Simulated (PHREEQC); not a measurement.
# Buffer with alkaline etch or developer: speciation

Solution A (0.0044 mol NaH2PO4 and 0.00013 mol Na2B4O7 per kg of water) is mixed with solution B (0.0074 mol NaOH and 0.0017 mol (CH3)4NCl per kg of water) at 80 °C; shares are by mass of water, 1 kg in all. O2 is buffered at 0.21 atm. The system is closed to CO2. Only these solids could form: Halite.

The series has 11 steps of share of solution B, from 0 to 1.

The numbers come from PHREEQC with the ion-association model, wateq4f.dat.

Between which two steps does the pH jump most, and from what to what?

Between share of solution B = 0.3 and 0.4: from 7.48 to 9.04.

(CH3)4N+ isn't in the database: it is added as a free cation with an ion size of 4 Å. H3PO4, which wateq4f.dat lacks, is added to it with the constant of phreeqc.dat. At this temperature some constants are extrapolated from 25 °C, and those without enthalpy data are left unchanged.
